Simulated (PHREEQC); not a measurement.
Solution (25 °C): 0.23 mol/kgw NaHCO3, 0.0015 mol/kgw Na2HPO4 and 0.0088 mol/kgw KCl. Closed to the air; pH follows from the charge balance.

Equilibrium calculation in PHREEQC: ion-association model, wateq4f.dat.

```
quantity                      before   after
---------------------------  -------  ------
pH                              7.90    7.46
ionic strength (mol/kgw)       0.229   0.229
Na+ (mol/kgw)                  0.217   0.218
HCO3- (mol/kgw)                0.208   0.204
NaHCO3 (mol/kgw)              0.0131  0.0129
CO2 (mol/kgw)                0.00416  0.0113
SI of Nahcolite (NaHCO3)       -1.06   -1.07
SI of Natron (Na2CO3:10H2O)    -3.56   -4.00
```

Question: Name the change that produced these shifts.
A. NaHCO3 from 0.23 to 0.345 mol/kgw
B. 0.01 mol/kgw HF added
C. Na2HPO4 from 0.0015 to 0.0003 mol/kgw
D. diluted 2-fold with water
E. temperature from 25 to 40 °C

Answer: B, 0.01 mol/kgw HF added

No solid was allowed to form. H3PO4, which wateq4f.dat lacks, is added to it with the constant of phreeqc.dat.
